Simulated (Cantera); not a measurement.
A perfectly stirred reactor is fed with C2H6 : O2 : N2 = 0.0044 : 0.0048 : 1 (molar parts), equivalence ratio 3.2, at 101000 Pa; it is held at 1300 K, and followed from long to short residence time.

Detailed kinetics in Cantera: GRI-Mech 3.0 (53 species, 325 reactions).

```csv
quantity,before,after
x(C2H6) at τ = 1.50 s,2.44e-5,0.000166
x(O2) at τ = 1.50 s,0.000229,0.000609
x(H2) at τ = 1.50 s,0.00606,0.00573
x(H2O) at τ = 1.50 s,0.00381,0.00278
x(C2H) at τ = 1.50 s,3.65e-10,4.16e-12
x(C2H6) at τ = 12.0 ms,0.000473,0.00301
x(O2) at τ = 12.0 ms,0.00213,0.00433
x(H2) at τ = 12.0 ms,0.00473,0.00102
x(H2O) at τ = 12.0 ms,0.00215,0.000508
x(C2H) at τ = 12.0 ms,2.00e-9,1.20e-12
```

Task: Name the change that produced these shifts.
A) temperature 1300 to 1100 K
B) pressure from 101000 Pa to 450000 Pa
C) O2 0.0048 to 0.0038 parts
D) O2 0.0048 to 0.0086 parts

Result: A, temperature 1300 to 1100 K
